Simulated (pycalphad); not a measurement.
Al-Cr solution, phase liquid, at 2200 K; mixing quantities and activities refer to the pure elements in the same phase at that temperature, stable or not.

CALPHAD calculation (pycalphad, COST 507 light-alloy database (1999)), 1 atm. The data set is of 1999 and partly superseded.

The enthalpy of mixing at x = 0.5 is -7.25 kJ/mol.

**Question.** Take a regular solution with Ω = 4 ΔH(0.5). How do its activities of Cr, and those of an ideal solution, compare with the assessed ones?

**Answer.** Ω = -29.0 kJ/mol, a = x exp[Ω(1 − x)²/RT].

```
x(Cr)  ideal  regular  assessed  assessed / regular
-----  -----  -------  --------  ------------------
0.02    0.02  0.00436   0.00256                0.59
0.05    0.05   0.0120   0.00774                0.65
0.1      0.1   0.0277    0.0207                0.75
0.2      0.2   0.0725    0.0671                0.93
0.3      0.3    0.138     0.146                 1.1
0.4      0.4    0.226     0.257                 1.1
0.5      0.5    0.336     0.391                 1.2
0.6      0.6    0.466     0.533                 1.1
0.7      0.7    0.607     0.669                 1.1
0.8      0.8    0.751     0.792                 1.1
0.9      0.9    0.886     0.900                 1.0
0.95    0.95    0.946     0.950                 1.0
0.98    0.98    0.979     0.980                 1.0
```
The regular model is symmetric and has no excess entropy; the assessment has an excess entropy of 0.0 J/(mol K) at x = 0.5, and ΔH = -5.70 at x = 0.2 against -3.58 kJ/mol at 0.8.
